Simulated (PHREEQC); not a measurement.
Part of a PHREEQC output (ion-association model, phreeqc.dat) (species under 1e-09 mol/kgw left out):

```
Initial solution 1.

-----------------------------Solution composition------------------------------

	Elements           Molality       Moles

	F                 2.800e-02   2.800e-02
	N(-3)             1.400e-02   1.400e-02

----------------------------Description of solution----------------------------

                                       pH  =   3.135      Charge balance
                                       pe  =   4.000
    Specific Conductance (µS/cm,  20°C)  = 1718
                        Density (g/cm³)  =   0.99860
                               Volume (L)  =   1.00220
                        Activity of water  =   0.999
                 Ionic strength (mol/kgw)  =   1.481e-02
                       Mass of water (kg)  =   1.000e+00
                 Total alkalinity (eq/kg)  =  -1.400e-02
                       Temperature (°C)  =  20.00
                  Electrical balance (eq)  =  -6.291e-14
 Percent error, 100*(Cat-|An|)/(Cat+|An|)  =  -0.00
                               Iterations  =   7
                                  Total H  = 1.110824e+02
                                  Total O  = 5.550622e+01

----------------------------Distribution of species----------------------------

                                               Log       Log       Log    mole V
   Species          Molality    Activity  Molality  Activity     Gamma  cm³/mol

   H+              8.137e-04   7.331e-04    -3.090    -3.135    -0.045      0.00
   H2O             5.551e+01   9.993e-01     1.744    -0.000     0.000     18.05
F             2.800e-02
   F-              1.416e-02   1.250e-02    -1.849    -1.903    -0.054     -1.30
   HF              1.253e-02   1.258e-02    -1.902    -1.900     0.001     12.26
   HF2-            6.532e-04   5.786e-04    -3.185    -3.238    -0.053     21.89
N(-3)         1.400e-02
   NH4+            1.400e-02   1.231e-02    -1.854    -1.910    -0.056     17.87
   NH3             6.656e-09   6.679e-09    -8.177    -8.175     0.001     24.19

------------------------------Saturation indices-------------------------------

  Phase               SI** log IAP   log K(293 K,   1 atm)

  H2(g)           -14.31    -17.40   -3.09  H2
  H2O(g)           -1.63     -0.00    1.63  H2O
  NH3(g)          -10.08     -8.18    1.90  NH3
  O2(g)           -56.37    -59.23   -2.85  O2

**For a gas, SI = log10(fugacity). Fugacity = pressure * phi / 1 atm.
  For ideal gases, phi = 1.
```

Question: What share of the F does its main species hold, and what mean charge does dissolved F carry?

Answer: F- holds 51 % of the F; over all its species the charge per F is -0.53.

This is a speciation only: nothing precipitates in the calculation. Rows of some solids may be left out of the saturation table. The pe isn't typed and stays at its default of 4, so the indices of metals, sulfur and redox gases mean little. The printed conductance leaves out ions that have no diffusion coefficient in the database.
